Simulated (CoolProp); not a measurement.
The fluid at 298.15 K and 3.51 MPa flows at 5.3 m/s in a round tube of 10 mm bore and 15 µm roughness, fully developed (64/Re and Nu = 3.66 if laminar; Colebrook and Gnielinski if turbulent). The same conditions are run with several fluids, on thermodynamics alone (safety and materials aside).

The numbers come from the reference Helmholtz-energy equation of state of each fluid (R1234ze(E): Thol 2016; ammonia: Gao 2020; sulfur hexafluoride: Guder 2009; methanol: de Reuck 1993; R143a: Lemmon and Jacobsen 2000) in CoolProp.

**Question.** Rank R1234ze(E), ammonia, sulfur hexafluoride, methanol, R143a by Reynolds number, highest first.

**Answer.** sulfur hexafluoride (577000), R143a (430000), R1234ze(E) (313000), ammonia (240000), methanol (75400)

```csv
fluid,Darcy friction factor,pressure drop (Pa/m),heat-transfer coefficient (W/(m² K)),mass flow (kg/h)
R1234ze(E),0.0224,37100,12500,1770
ammonia,0.0226,19200,38100,907
sulfur hexafluoride,0.0221,43100,14700,2080
methanol,0.0243,26900,11100,1180
R143a,0.0222,29700,14100,1430
```

Transport values come from each fluid's own correlations; those of R1234ze(E), R143a are estimates that may be off by 10 % or more.
